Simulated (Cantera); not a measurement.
Feed: 1 mol SiCl4, a varied amount of C2H4, 7 mol H2, held at 100000 Pa.

Equilibrium computed with Cantera from the NASA thermochemical tables; the gas is ideal and each condensed phase is pure. Candidate condensed phases: C, C6H6, C7H8, C8H18, Si, SiC; 109 gas species. The tables' values for SiCl3 are old estimates. The numbers say what is thermodynamically allowed, not how fast it happens.

Task: What condenses at these points (T in K, n(C2H4) in mol): (2225, 0.25); (1525, 1.2); (1225, 0.25); (1725, 1.3); (2425, 0.49)?

Result: 
```tsv
T (K)	n(C2H4) in mol	condensed phases	Si condensed (%)
2225	0.25	SiC	48.5
1525	1.2	C + SiC	83.0
1225	0.25	C + SiC	42.6
1725	1.3	C + SiC	85.3
2425	0.49	C + SiC	52.0
```
